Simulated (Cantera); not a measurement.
Feed: 1 mol SO2, 0.11 mol H2O, 2.1 mol O2, held at 1573.15 K and 1.90 bar.

Equilibrium computed with Cantera from the NASA thermochemical tables; the gas is ideal and each condensed phase is pure. Candidate condensed phases: H2O, H2SO4, S; 19 gas species. Rates play no part.

Base state: O2 0.653, SO2 0.304, H2O 0.0344, SO3 0.00887, OH 9.52e-5 (mole fractions); condensed: gas only.

Problem. What changes in the equilibrium state with this change: temperature from 1573.15 K to 2225 K?

Solution. 
```json
[
 {"species": "O2", "before": "0.653", "after": "0.651"},
 {"species": "SO2", "before": "0.304", "after": "0.310"},
 {"species": "H2O", "before": "0.0344", "after": "0.0324"},
 {"species": "SO3", "before": "0.00887", "after": "0.00110"},
 {"species": "OH", "before": "9.52e-5", "after": "0.00354"},
 {"species": "H", "before": "1.14e-8", "after": "2.93e-5"},
 {"species": "SO", "before": "2.96e-7", "after": "0.000258"},
 {"species": "O", "before": "6.13e-6", "after": "0.00185"},
 {"species": "H2", "before": "1.48e-7", "after": "3.88e-5"}
]
```

Problem. What changes in the equilibrium state with this change: SO2 replaced by SF6?

Solution. 
```json
[
 {"species": "O2", "before": "0.653", "after": "0.544"},
 {"species": "SF6", "before": "0", "after": "0.225"},
 {"species": "F", "before": "0", "after": "0.121"},
 {"species": "SO2", "before": "0.304", "after": "2.15e-6"},
 {"species": "HF", "before": "0", "after": "0.0601"},
 {"species": "SO2F2", "before": "0", "after": "0.0439"},
 {"species": "H2O", "before": "0.0344", "after": "<1e-9"},
 {"species": "SF4", "before": "0", "after": "0.00376"},
 {"species": "F2", "before": "0", "after": "0.00200"}
]
```
The tables' values for SOF2, SF5 are old estimates; treat these amounts as uncertain.

Problem. What changes in the equilibrium state with this change: pressure from 1.90 bar to 230 bar?

Solution. 
```tsv
species	before	after
O2	0.653	0.641
SO2	0.304	0.246
SO3	0.00887	0.0781
H2O	0.0344	0.0355
H2SO4	5.76e-8	6.35e-5
OH	9.52e-5	2.90e-5
```
The ideal-gas law is rough above about 30 bar.
